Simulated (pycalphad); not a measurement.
All values are pycalphad results on the COST 507 light-alloy database (1999) (1 atm), not direct measurements. The data set is of 1999 and partly superseded. Phase fractions are per mole of atoms.

**Question.** Give the equilibrium state of Al-13.34N (at.%) at 1337 °C.

**Answer.** liquid, fraction 0.734, with 0.08 N at.%; ALN, fraction 0.266, with 50.0 N at.%.

**Question.** Give the equilibrium state of Al-13.34N (at.%) at 657 °C.

**Answer.** 
```
T = 930.00 K, P = 101325 Pa, N = 1 mol of atoms
G = -74712 J/mol, H = -25620 J/mol, S = 52.79 J/(mol K)  (SER reference)
chemical potentials (J/mol): Al -37640, N -315543
phase             fraction      x(Al)       x(N)
FCC_A1              0.7332     1.0000      1e-14
ALN                 0.2668     0.5000     0.5000
```

Database names, with the compositions (at.%) that they take in these runs: ALN: Al 50 N 50. FCC_A1 is fcc.
